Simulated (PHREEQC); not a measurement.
Solution (25 °C): 19 mmol/kgw Fe(NO3)3. It is in equilibrium with CO2 at log p = -3.4 (atm). Otherwise closed; pH follows from the charge balance.

Equilibrium calculation in PHREEQC: ion-association model, wateq4f.dat.

Problem. Give the saturation index SI = log(IAP/K) of Goethite (FeOOH), Hematite (Fe2O3), Fe(OH)3(a) (Fe(OH)3), before anything precipitates. Which could form?

Solution. Goethite +4.48; Hematite +10.98; Fe(OH)3(a) -1.41. Supersaturated: Goethite, Hematite. (pH 2.09.)
